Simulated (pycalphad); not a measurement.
Computed with pycalphad from the COST 507 light-alloy database (1999), at 1 atm. These are 1990s assessments: newer ones move some temperatures and phases. Phase fractions are per mole of atoms.

Question: Give the equilibrium state of Al-2.43Si-0.7C (at.%) at 1400 K.

Answer: 
```
T = 1400.00 K, P = 101325 Pa, N = 1 mol of atoms
G = -75192 J/mol, H = 43403 J/mol, S = 84.71 J/(mol K)  (SER reference)
chemical potentials (J/mol): Al -74677, Si -97808, C -67981
phase             fraction      x(Al)      x(Si)       x(C)
LIQUID              0.9837     0.9753     0.0247   2.81e-05
AL4C3               0.0163     0.5705    0.00096     0.4286
```

Question: Give the equilibrium state of Al-2.43Si-0.7C (at.%) at 750 K.

Answer: 
```
T = 750.00 K, P = 101325 Pa, N = 1 mol of atoms
G = -27637 J/mol, H = 11965 J/mol, S = 52.80 J/(mol K)  (SER reference)
chemical potentials (J/mol): Al -27511, Si -19438, C -73590
phase             fraction      x(Al)      x(Si)       x(C)
FCC_A1              0.9676     0.9939     0.0061   1.19e-13
DIAMOND_A4          0.0167   1.06e-07     1.0000   3.48e-12
AL4SIC4             0.0158     0.4444     0.1111     0.4444
```

Database names, with the compositions (at.%) that they take in these runs: AL4C3: Al 57 C 43; AL4SIC4: Al 44 C 44 Si 11. FCC_A1 is fcc; DIAMOND_A4 is diamond (Si).
